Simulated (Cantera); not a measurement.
# Reactions in the system Cl-O-Ti

Standard-state values (1 bar) from the NASA 1993 polynomials, evaluated with Cantera. Values are per mole of reaction as written; species without (g) are pure solids or liquids, kept so even where they would boil at 1 bar. TiO: taken at fixed stoichiometry.

2 TiCl4 + TiO ⇌ TiOCl2(g) + 2 TiCl3

```tsv
T (K)	ΔH° (kJ)	ΔS° (J/K)	ΔG° (kJ)	log10 K
350	158.6	50.6	140.9	-21.03
375	157.1	46.2	139.7	-19.46
400	155.5	42.1	138.6	-18.10
425	153.9	38.3	137.6	-16.91
450	152.3	34.7	136.7	-15.87
475	150.7	31.2	135.9	-14.94
500	149.1	28.0	135.1	-14.12
525	147.5	24.9	134.5	-13.38
```

O3(g) + 12 TiCl3(g) ⇌ 3 TiO + 9 TiCl4(g)

| T (K) | ΔH° (kJ) | ΔS° (J/K) | ΔG° (kJ) | log10 K |
|---|---|---|---|---|
| 350 | -2163.1 | -732.6 | -1906.7 | 284.56 |
| 375 | -2161.7 | -728.7 | -1888.5 | 263.04 |
| 400 | -2160.4 | -725.3 | -1870.3 | 244.23 |
| 425 | -2159.1 | -722.2 | -1852.2 | 227.64 |
| 450 | -2157.9 | -719.5 | -1834.2 | 212.90 |
| 475 | -2156.8 | -717.0 | -1816.2 | 199.72 |
| 500 | -2155.7 | -714.8 | -1798.3 | 187.87 |
| 525 | -2154.6 | -712.7 | -1780.5 | 177.14 |

O3(g) + 4 TiCl3(g) + Ti2O3 ⇌ 6 TiOCl2(g)

```tsv
T (K)	ΔH° (kJ)	ΔS° (J/K)	ΔG° (kJ)	log10 K
350	263.0	342.0	143.2	-21.38
375	262.7	341.3	134.7	-18.76
400	262.3	340.2	126.2	-16.48
425	261.6	338.7	117.7	-14.47
450	260.8	336.7	109.3	-12.68
475	258.6	332.0	100.9	-11.09
500	257.7	330.1	92.6	-9.67
525	256.7	328.3	84.4	-8.39
```

2 TiCl3(g) + 3 O(g) ⇌ Ti2O3 + 3 Cl2(g)

```
T (K)  ΔH° (kJ)  ΔS° (J/K)  ΔG° (kJ)  log10 K
-----  --------  ---------  --------  -------
350     -1190.3     -371.9   -1060.1   158.21
375     -1190.4     -372.3   -1050.8   146.37
400     -1190.4     -372.3   -1041.5   136.00
425     -1190.3     -372.0   -1032.2   126.86
450     -1190.0     -371.3   -1022.9   118.73
475     -1188.4     -367.9   -1013.6   111.46
500     -1188.1     -367.4   -1004.4   104.93
525     -1187.8     -366.8    -995.3    99.02
```
